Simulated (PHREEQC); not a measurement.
## Spent oxide etchant

Dissolve 0.0013 mol HF and 0.0089 mol H2SiF6 per kg of water at 25 °C. It is in equilibrium with CO2 at log p = -1 (atm). Otherwise closed; pH follows from the charge balance.

All values are PHREEQC results (ion-association model, phreeqc.dat), not measurements.

Question: Give the saturation index SI = log(IAP/K) of Quartz (SiO2), SiO2(a) (SiO2), Chalcedony (SiO2), before anything precipitates. Which could form?

Answer: Quartz +0.78; SiO2(a) -0.49; Chalcedony +0.35. Supersaturated: Quartz, Chalcedony. (pH 1.83.)

SiF6-2 is the database's only silicon fluoride.
